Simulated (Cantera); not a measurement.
Charge: 1 mol CH3OH, 0.011 mol NH3, 2 mol H2, held at 24.0 mbar.

Equilibrium computed with Cantera from the NASA thermochemical tables; the gas is ideal and each condensed phase is pure. Candidate condensed phases: C, C6H6, C7H8, C8H18, H2O; 136 gas species. The numbers say what is thermodynamically allowed, not how fast it happens. All values below are at 1423 K.

Base state: H2 0.800, CO 0.199, N2 0.00109, H 3.83e-5, H2O 2.89e-5, CH4 2.39e-5 (mole fractions); condensed: gas only.

Q: What changes in the equilibrium state with this change: pressure from 24.0 mbar to 98.0 bar?

A: 
```tsv
species	before	after
H2	0.800	0.697
CO	0.199	0.146
CH4	2.39e-5	0.0779
H2O	2.89e-5	0.0714
C2H6	<1e-9	2.15e-5
NH3	4.48e-8	0.000155
C2H4	5.63e-9	1.94e-5
CO2	3.18e-6	0.00659
H	3.83e-5	5.60e-7
```
The ideal-gas law is rough above about 30 bar.
